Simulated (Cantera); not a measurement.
A freely propagating, adiabatic, planar premixed flame of C2H4 : O2 : N2 = 1 : 2.5 : 9.4 (molar parts), unburnt at 350 K and 5.00 bar; unity-Lewis-number transport, grid criteria slope 0.08 and curve 0.16, no radiation.

Detailed kinetics in Cantera: GRI-Mech 3.0 (53 species, 325 reactions). GRI-Mech 3.0 was tuned for natural gas; its chemistry of ethylene as a main component is partial and can be far from experiment. Unity Lewis numbers drop preferential diffusion, which matters most where H2 and H carry the flame. Burning velocities carry a grid error of a few per cent, more on coarse grids.

x: mole fraction of selected species; z is measured from the peak of heat release.

```json
[
 {"z (mm)": "-0.192", "T (K)": "350", "u (m/s)": "0.633", "x C2H4": "0.0775", "x O2": "0.194", "x NO": "<1e-8", "x OH": "<1e-8", "x C2H": "<1e-8", "x H2O": "9.14e-6"},
 {"z (mm)": "-0.128", "T (K)": "352", "u (m/s)": "0.636", "x C2H4": "0.0774", "x O2": "0.194", "x NO": "<1e-8", "x OH": "<1e-8", "x C2H": "<1e-8", "x H2O": "0.000124"},
 {"z (mm)": "-0.0960", "T (K)": "357", "u (m/s)": "0.646", "x C2H4": "0.0772", "x O2": "0.193", "x NO": "1.18e-8", "x OH": "<1e-8", "x C2H": "<1e-8", "x H2O": "0.000445"},
 {"z (mm)": "-0.0640", "T (K)": "…", "u (m/s)": "0.747", "x C2H4": "0.0747", "x O2": "0.188", "x NO": "…", "x OH": "…", "x C2H": "<1e-8", "x H2O": "…"},
 {"z (mm)": "-0.0320", "T (K)": "895", "u (m/s)": "1.65", "x C2H4": "0.0508", "x O2": "0.142", "x NO": "5.56e-6", "x OH": "3.43e-5", "x C2H": "<1e-8", "x H2O": "0.0357"},
 {"z (mm)": "-0.0160", "T (K)": "1390", "u (m/s)": "2.62", "x C2H4": "0.0244", "x O2": "0.0912", "x NO": "1.78e-5", "x OH": "0.000512", "x C2H": "2.04e-7", "x H2O": "0.0713"},
 {"z (mm)": "0", "T (K)": "1815", "u (m/s)": "3.48", "x C2H4": "0.00487", "x O2": "0.0461", "x NO": "3.40e-5", "x OH": "0.00233", "x C2H": "4.95e-6", "x H2O": "0.102"},
 {"z (mm)": "0.0160", "T (K)": "2031", "u (m/s)": "3.92", "x C2H4": "0.000314", "x O2": "0.0222", "x NO": "5.49e-5", "x OH": "0.00553", "x C2H": "5.63e-6", "x H2O": "0.115"},
 {"z (mm)": "0.0320", "T (K)": "2114", "u (m/s)": "4.07", "x C2H4": "9.30e-6", "x O2": "0.0132", "x NO": "7.22e-5", "x OH": "0.00750", "x C2H": "8.74e-7", "x H2O": "0.118"},
 {"z (mm)": "0.0640", "T (K)": "2192", "u (m/s)": "4.19", "x C2H4": "<1e-8", "x O2": "0.00807", "x NO": "8.93e-5", "x OH": "0.00782", "x C2H": "<1e-8", "x H2O": "0.119"},
 {"z (mm)": "0.128", "T (K)": "2272", "u (m/s)": "4.32", "x C2H4": "<1e-8", "x O2": "…", "x NO": "…", "x OH": "…", "x C2H": "<1e-8", "x H2O": "0.123"},
 {"z (mm)": "0.256", "T (K)": "2339", "u (m/s)": "4.43", "x C2H4": "<1e-8", "x O2": "0.00272", "x NO": "0.000119", "x OH": "0.00502", "x C2H": "<1e-8", "x H2O": "0.127"},
 {"z (mm)": "0.512", "T (K)": "2384", "u (m/s)": "4.49", "x C2H4": "<1e-8", "x O2": "0.00127", "x NO": "0.000135", "x OH": "0.00346", "x C2H": "<1e-8", "x H2O": "0.130"}
]
```

Question: What belongs in the gaps?

Answer: 
- -0.0640, T (K): 413
- -0.0640, x NO: 1.53e-7
- -0.0640, x OH: 1.26e-7
- -0.0640, x H2O: 0.00384
- 0.128, x O2: 0.00499
- 0.128, x NO: 0.000104
- 0.128, x OH: 0.00668
